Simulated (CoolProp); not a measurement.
The fluid at 293.15 K and 0.165 MPa is throttled through a valve to 0.00592 MPa with no heat exchange. The same conditions are run with several fluids, on thermodynamics alone (safety and materials aside).

Model: reference Helmholtz-energy equation of state of each fluid (1-butene: Lemmon 2005; sulfur dioxide: Gao 2016; chlorine: Thol 2021; vinyl chloride: Thol 2022; R407C: Lemmon 2003), in CoolProp. Blends and air are pseudo-pure fits.

Problem. Rank 1-butene, sulfur dioxide, chlorine, vinyl chloride, R407C by temperature change (K), highest first.

Solution. R407C (-3.5), vinyl chloride (-4.6), 1-butene (-4.9), chlorine (-5.0), sulfur dioxide (-6.7)

```csv
fluid,final density (kg/m³)
1-butene,0.139
sulfur dioxide,0.159
chlorine,0.175
vinyl chloride,0.154
R407C,0.212
```
